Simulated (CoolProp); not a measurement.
Acetone at 293.15 K and 0.00476 MPa is compressed adiabatically to 0.0323 MPa with isentropic efficiency 0.9. Each further row changes one setting.

Computed with CoolProp (reference Helmholtz-energy equation of state, Lemmon 2006). It is a short technical equation, of lower accuracy than the large ones.

```json
[
 {"case": "as stated", "work (kJ/kg)": "98.5", "final temperature (K)": "365.7", "final density (kg/m³)": "0.623"},
 {"case": "efficiency 1", "work (kJ/kg)": "88.7", "final temperature (K)": "359.1", "final density (kg/m³)": "0.635"},
 {"case": "efficiency 0.65", "work (kJ/kg)": "136", "final temperature (K)": "390.3", "final density (kg/m³)": "0.582"}
]
```
